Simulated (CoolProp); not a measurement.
A single-stage vapour-compression cycle with the fluid: evaporating at 218.15 K (dew point), condensing at 274.15 K (bubble point), superheat 0 K, subcooling 8 K, compressor efficiency 0.65, no pressure losses. The same conditions are run with several fluids, on thermodynamics alone (safety and materials aside).

The numbers come from the reference Helmholtz-energy equation of state of each fluid (R1234yf: Lemmon 2022; R1234ze(E): Thol 2016; propane: Lemmon 2009; R125: Lemmon 2005; C2F6 (R116): Lemmon 2006; R410A: Lemmon 2003) in CoolProp. Blends and air are pseudo-pure fits.

```tsv
fluid	cooling COP	pressure ratio	discharge temperature (K)	refrigerating effect (kJ/kg)	volumetric capacity (kJ/m³)
R1234yf	2.09	11.6	302.9	135	245
R1234ze(E)	2.13	14.6	___	154	151
propane	2.14	8.85	___	___	451
R125	2.02	9.71	303.0	112	547
C2F6 (R116)	1.60	6.27	___	___	1340
R410A	2.08	9.85	350.9	208	___
```

**Question.** Some entries are withheld; supply them.

**Answer.** 
- R1234ze(E), discharge temperature (K): 310.6
- propane, discharge temperature (K): 322.9
- propane, refrigerating effect (kJ/kg): 328
- C2F6 (R116), discharge temperature (K): 285.3
- C2F6 (R116), refrigerating effect (kJ/kg): 52.7
- R410A, volumetric capacity (kJ/m³): 727
